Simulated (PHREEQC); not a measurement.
Predominance of Ag at 25 °C: total Ag 6e-06 mol/kgw, in an inert sodium salt; pH is set by adding NaOH or an inert acid, and the ionic strength runs from 0.0010 to 0.14 mol/kgw over the map. No CO2 enters from the air. The second axis is pe, inside the stability field of water, with full redox equilibrium. Only these solids could form: Ag2O, AgMetal.  Each point names the form that holds most of the Ag.

Computed with PHREEQC (ion-association model, wateq4f.dat).

**Question.** Which form predominates at each of these points? (1) pH 5, pe 12 (Eh 0.71 V); (2) pH 13, pe -3 (Eh -0.18 V); (3) pH 12, pe 2 (Eh 0.12 V); (4) pH 9, pe 10 (Eh 0.59 V).

**Answer.** (1) Ag+; (2) AgMetal (solid); (3) AgMetal (solid); (4) Ag+.

Phases and species missing from the database can't appear, and slow reactions may keep a real system off this map.
